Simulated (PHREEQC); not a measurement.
PHREEQC input (ion-association model, wateq4f.dat):

```
SOLUTION 1
  temp 30
  units mol/kgw
  pH 7 charge
  S(6) 0.016
  Ni 0.016
  Cl 0.00102
  Cu(2) 0.00051
  C(4) 0.3
  Na 0.3
END
```

Output:

```
Initial solution 1.

-----------------------------Solution composition------------------------------

	Elements           Molality       Moles

	C(4)              3.000e-01   3.000e-01
	Cl                1.020e-03   1.020e-03
	Cu(2)             5.100e-04   5.100e-04
	Na                3.000e-01   3.000e-01
	Ni                1.600e-02   1.600e-02
	S(6)              1.600e-02   1.600e-02

----------------------------Description of solution----------------------------

                                       pH  =   7.142      Charge balance
                                       pe  =   4.000
                        Activity of water  =   0.990
                 Ionic strength (mol/kgw)  =   2.970e-01
                       Mass of water (kg)  =   1.000e+00
                 Total alkalinity (eq/kg)  =   3.000e-01
                       Total CO2 (mol/kg)  =   3.000e-01
                       Temperature (°C)  =  30.00
                  Electrical balance (eq)  =  -3.052e-12
 Percent error, 100*(Cat-|An|)/(Cat+|An|)  =  -0.00
                               Iterations  =  13
                                  Total H  = 1.112638e+02
                                  Total O  = 5.644589e+01

----------------------------Distribution of species----------------------------

                                               Log       Log       Log    mole V
   Species          Molality    Activity  Molality  Activity     Gamma  cm³/mol

   OH-             2.955e-07   1.987e-07    -6.529    -6.702    -0.172     (0)
   H+              9.228e-08   7.209e-08    -7.035    -7.142    -0.107      0.00
   H2O             5.551e+01   9.900e-01     1.744    -0.004     0.000     18.09
C(4)          3.000e-01
   HCO3-           2.333e-01   1.681e-01    -0.632    -0.775    -0.142     (0)
   CO2             2.433e-02   2.605e-02    -1.614    -1.584     0.030     (0)
   NaHCO3          1.769e-02   1.894e-02    -1.752    -1.723     0.030     (0)
   NiCO3           8.778e-03   9.399e-03    -2.057    -2.027     0.030     (0)
   Ni(CO3)2-2      6.845e-03   1.962e-03    -2.165    -2.707    -0.543     (0)
   NaCO3-          7.976e-04   5.746e-04    -3.098    -3.241    -0.142     (0)
   CO3-2           4.460e-04   1.201e-04    -3.351    -3.920    -0.570     (0)
   NiHCO3+         3.346e-04   2.448e-04    -3.476    -3.611    -0.136     (0)
   CuCO3           2.883e-04   3.087e-04    -3.540    -3.511     0.030     (0)
   Cu(CO3)2-2      1.628e-04   4.669e-05    -3.788    -4.331    -0.543     (0)
   CuHCO3+         5.507e-05   4.029e-05    -4.259    -4.395    -0.136     (0)
Cl            1.020e-03
   Cl-             1.020e-03   6.931e-04    -2.991    -3.159    -0.168     (0)
   NiCl+           2.511e-08   1.837e-08    -7.600    -7.736    -0.136     (0)
   CuCl+           1.654e-09   1.136e-09    -8.782    -8.945    -0.163     (0)
   NiCl2           4.318e-11   4.624e-11   -10.365   -10.335     0.030     (0)
   CuCl2           4.163e-13   4.458e-13   -12.381   -12.351     0.030     (0)
   CuCl3-          1.742e-18   1.196e-18   -17.759   -17.922    -0.163     (0)
   CuCl4-2         1.816e-23   4.656e-24   -22.741   -23.332    -0.591     (0)
Cu(2)         5.100e-04
   CuCO3           2.883e-04   3.087e-04    -3.540    -3.511     0.030     (0)
   Cu(CO3)2-2      1.628e-04   4.669e-05    -3.788    -4.331    -0.543     (0)
   CuHCO3+         5.507e-05   4.029e-05    -4.259    -4.395    -0.136     (0)
   Cu(OH)2         1.761e-06   1.885e-06    -5.754    -5.725     0.030     (0)
   Cu+2            1.659e-06   4.784e-07    -5.780    -6.320    -0.540     (0)
   CuSO4           2.771e-07   2.967e-07    -6.557    -6.528     0.030     (0)
   CuOH+           9.568e-08   6.570e-08    -7.019    -7.182    -0.163     (0)
   Cu2(OH)2+2      1.074e-08   3.078e-09    -7.969    -8.512    -0.543     (0)
   CuCl+           1.654e-09   1.136e-09    -8.782    -8.945    -0.163     (0)
   Cu(OH)3-        2.132e-12   1.560e-12   -11.671   -11.807    -0.136     (0)
   CuCl2           4.163e-13   4.458e-13   -12.381   -12.351     0.030     (0)
   Cu(OH)4-2       1.491e-17   4.274e-18   -16.827   -17.369    -0.543     (0)
   CuCl3-          1.742e-18   1.196e-18   -17.759   -17.922    -0.163     (0)
   CuCl4-2         1.816e-23   4.656e-24   -22.741   -23.332    -0.591     (0)
H(0)          6.543e-26
   H2              3.272e-26   3.503e-26   -25.485   -25.456     0.030     (0)
Na            3.000e-01
   Na+             2.773e-01   2.004e-01    -0.557    -0.698    -0.141     (0)
   NaHCO3          1.769e-02   1.894e-02    -1.752    -1.723     0.030     (0)
   NaSO4-          4.223e-03   3.043e-03    -2.374    -2.517    -0.142     (0)
   NaCO3-          7.976e-04   5.746e-04    -3.098    -3.241    -0.142     (0)
Ni            1.600e-02
   NiCO3           8.778e-03   9.399e-03    -2.057    -2.027     0.030     (0)
   Ni(CO3)2-2      6.845e-03   1.962e-03    -2.165    -2.707    -0.543     (0)
   NiHCO3+         3.346e-04   2.448e-04    -3.476    -3.611    -0.136     (0)
   Ni+2            3.681e-05   1.055e-05    -4.434    -4.977    -0.543     (0)
   NiSO4           5.886e-06   6.302e-06    -5.230    -5.200     0.030     (0)
   NiOH+           3.863e-08   2.827e-08    -7.413    -7.549    -0.136     (0)
   NiCl+           2.511e-08   1.837e-08    -7.600    -7.736    -0.136     (0)
   Ni(SO4)2-2      3.323e-09   9.525e-10    -8.479    -9.021    -0.543     (0)
   Ni(OH)2         1.859e-10   1.990e-10    -9.731    -9.701     0.030     (0)
   NiCl2           4.318e-11   4.624e-11   -10.365   -10.335     0.030     (0)
   Ni(OH)3-        3.735e-14   2.733e-14   -13.428   -13.563    -0.136     (0)
O(0)          2.403e-40
   O2              1.201e-40   1.286e-40   -39.920   -39.891     0.030     (0)
S(6)          1.600e-02
   SO4-2           1.177e-02   2.936e-03    -1.929    -2.532    -0.603     (0)
   NaSO4-          4.223e-03   3.043e-03    -2.374    -2.517    -0.142     (0)
   NiSO4           5.886e-06   6.302e-06    -5.230    -5.200     0.030     (0)
   CuSO4           2.771e-07   2.967e-07    -6.557    -6.528     0.030     (0)
   HSO4-           3.287e-08   2.300e-08    -7.483    -7.638    -0.155     (0)
   Ni(SO4)2-2      3.323e-09   9.525e-10    -8.479    -9.021    -0.543     (0)

------------------------------Saturation indices-------------------------------

  Phase               SI** log IAP   log K(303 K,   1 atm)

  Antlerite        -1.23      7.06    8.29  Cu3(OH)4SO4
  Atacamite        -1.50      5.61    7.11  Cu2(OH)3Cl
  Azurite           4.67      8.05    3.38  Cu3(OH)2(CO3)2
  Brochantite      -0.33     15.01   15.34  Cu4(OH)6SO4
  Bunsenite        -2.86      9.30   12.16  NiO
  Chalcanthite     -6.25     -8.87   -2.62  CuSO4:5H2O
  CO2(g)           -0.06     -1.58   -1.52  CO2
  Cu(OH)2          -0.50      7.96    8.46  Cu(OH)2
  CuCO3            -0.61    -10.24   -9.63  CuCO3
  CuOCuSO4        -11.99     -0.89   11.10  CuO:CuSO4
  CuSO4           -11.64     -8.85    2.79  CuSO4
  H2(g)           -22.28    -25.46   -3.17  H2
  H2O(g)           -1.39     -0.00    1.38  H2O
  Halite           -5.45     -3.86    1.59  NaCl
  Langite          -1.30     15.01   16.31  Cu4(OH)6SO4:H2O
  Malachite         3.09      8.00    4.91  Cu2(OH)2CO3
  Melanothallite  -16.22    -12.64    3.58  CuCl2
  Mirabilite       -3.09     -3.97   -0.88  Na2SO4:10H2O
  Morenosite       -5.21     -7.54   -2.32  NiSO4:7H2O
  Nahcolite        -0.97     -1.47   -0.50  NaHCO3
  Natron           -4.24     -5.36   -1.12  Na2CO3:10H2O
  Ni(OH)2          -1.87      9.30   11.17  Ni(OH)2
  Ni4(OH)6SO4     -11.61     20.39   32.00  Ni4(OH)6SO4
  O2(g)           -36.96    -39.89   -2.93  O2
  Retgersite       -5.51     -7.54   -2.03  NiSO4:6H2O
  Tenorite          0.52      7.96    7.44  CuO
  Thenardite       -3.74     -3.93   -0.19  Na2SO4
  Thermonatrite    -5.41     -5.32    0.09  Na2CO3:H2O
  Trona            -5.79     -6.80   -1.01  NaHCO3:Na2CO3:2H2O

**For a gas, SI = log10(fugacity). Fugacity = pressure * phi / 1 atm.
  For ideal gases, phi = 1.
```

Precipitation was switched off in this run. The solution is supersaturated, for example in Malachite, Tenorite (slow to form), so a real one may precipitate; this is no full list. The database's nickel carbonate constants are estimates that later reviews lower a good deal. Rows of some solids may be left out of the saturation table. The pe isn't typed and stays at its default of 4, so the indices of metals, sulfur and redox gases mean little.
